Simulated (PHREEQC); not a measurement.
Predominance of Ag at 25 °C: total Ag 2e-08 mol/kgw, S(6) 0.0015, in an inert sodium salt; pH is set by adding NaOH or an inert acid, and the ionic strength runs from 0.10 to 0.25 mol/kgw over the map. No CO2 enters from the air. The second axis is pe, inside the stability field of water, with full redox equilibrium. Solids allowed: Ag2O, Ag2SO4, Acanthite, AgMetal. Others were left out.  Each point names the form that holds most of the Ag.

The numbers come from PHREEQC with the ion-association model, wateq4f.dat.

**Question.** Which form predominates at each of these points? (1) pH 4, pe -2 (Eh -0.12 V); (2) pH 4, pe 15 (Eh 0.89 V); (3) pH 9, pe -3 (Eh -0.18 V); (4) pH 3, pe 9 (Eh 0.53 V); (5) pH 2, pe 1 (Eh 0.06 V); (6) pH 9, pe 1 (Eh 0.06 V).

**Answer.** (1) Acanthite (solid); (2) Ag+; (3) AgMetal (solid); (4) Ag+; (5) Acanthite (solid); (6) AgMetal (solid).

Phases and species missing from the database can't appear, and slow reactions may keep a real system off this map.
